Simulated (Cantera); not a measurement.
Standard-state values (1 bar) from the NASA 1993 polynomials, evaluated with Cantera. Values are per mole of reaction as written; species without (g) are pure solids or liquids, kept so even where they would boil at 1 bar.

3 Ba(OH)₂ → O₃(g) + 3 Ba + 3 H₂O(g), with ΔH° = 2255.1 kJ and ΔS° = 670.7 J/K at 300 K.

Question: How far is the shortcut ΔG° ≈ ΔH°(300 K) − T·ΔS°(300 K) from the full temperature-dependent value at 1648, 1798, 1948, 2098, 2248, 2398, 2548 K?

Answer: 
```csv
T (K),shortcut (kJ),full (kJ),difference (kJ),difference in log10 K,condensed phases
1648,1149.8,1369.0,-219.2,6.95,"Ba(OH)₂(l), Ba(l)"
1798,1049.2,1305.5,-256.3,7.45,"Ba(OH)₂(l), Ba(l)"
1948,948.6,1243.1,-294.5,7.90,"Ba(OH)₂(l), Ba(l)"
2098,848.0,1181.7,-333.7,8.31,"Ba(OH)₂(l), Ba(l)"
2248,747.4,1121.0,-373.7,8.68,"Ba(OH)₂(l), Ba(l)"
2398,646.7,1061.1,-414.3,9.03,"Ba(OH)₂(l), Ba(l)"
2548,546.1,1001.7,-455.6,9.34,"Ba(OH)₂(l), Ba(l)"
```
The shortcut ignores heat capacities and the phase changes listed.
